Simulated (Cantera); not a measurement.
Predominance diagram of Ti at 1525 K against the partial pressures of O₂ and N₂ (log10, bar). Cantera with NASA thermochemical tables; ideal gases at 1 bar, condensed phases pure. Candidates: Ti(β), TiN(s), TiO(s), TiO₂(rutile), Ti₂O₃(s), Ti₃O₅(s), Ti₄O₇(s). Only these pure phases compete in this equilibrium. TiN, TiO: taken at fixed stoichiometry. Not in the tables: Magnéli phases beyond Ti₄O₇, Ti₂N.

Problem. Which phase is stable at these pairs, and which metal-bearing vapour leads over it? (-9.2, 1); (-16.9, -4.2); (-7.9, -8.2); (-18.2, -12.1); (-16.9, -0.3); (-5.4, -16); (-2.8, -10.8)

Solution. 
```
log p(O₂)  log p(N₂)         phase  chief vapour  log p (bar)
---------  ---------  ------------  ------------  -----------
-9.2               1  TiO₂(rutile)          TiO₂        -11.6
-16.9           -4.2      Ti₃O₅(s)           TiO        -11.9
-7.9            -8.2  TiO₂(rutile)          TiO₂        -11.6
-18.2          -12.1      Ti₂O₃(s)           TiO        -11.5
-16.9           -0.3        TiN(s)           TiO        -12.0
-5.4             -16  TiO₂(rutile)          TiO₂        -11.6
-2.8           -10.8  TiO₂(rutile)          TiO₂        -11.6
```
